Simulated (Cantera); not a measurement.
Feed: 1 mol Si, 3.7 mol HBr, equilibrated at 10.0 mbar.

Method: chemical equilibrium by Gibbs-energy minimisation in Cantera with the NASA 1993 tables (ideal gas, pure condensed phases). Candidate condensed phases: Br₂, Si; 19 gas species. The tables' values for SiBr₃, SiBr are old estimates; treat these amounts as uncertain. The numbers say what is thermodynamically allowed, not how fast it happens.

x: gas mole fraction; nothing condenses.

```
T (K)  x HBr   x H₂  x SiBr₂  x SiBr₄     x Br  x SiBr₃
-----  -----  -----  -------  -------  -------  -------
1300   0.317  0.386    0.193   0.0805  0.00136   0.0193
1325   0.342  0.366    0.205   0.0648  0.00196   0.0189
1350   0.363  0.348    0.216   0.0510  0.00276   0.0181
1375   0.380  0.333    0.225        ?        ?   0.0171
1400   0.395  0.320    0.233   0.0297  0.00511   0.0159
1425   0.405  0.310    0.240   0.0221  0.00673   0.0146
1450   0.413  0.303    0.245   0.0162  0.00868   0.0133
1475   0.418  0.297    0.250   0.0117   0.0110   0.0119
1500   0.421  0.293    0.253  0.00842   0.0138   0.0106
1525   0.422  0.290    0.255        ?        ?  0.00941
1550   0.421  0.288    0.257  0.00430   0.0207  0.00830
1575   0.418  0.288    0.258  0.00306   0.0249  0.00731
```

**Question.** What belongs in the gaps?

**Answer.** 
- 1525, x SiBr₄: 0.00602
- 1525, x Br: 0.0170
- 1375, x SiBr₄: 0.0393
- 1375, x Br: 0.00380
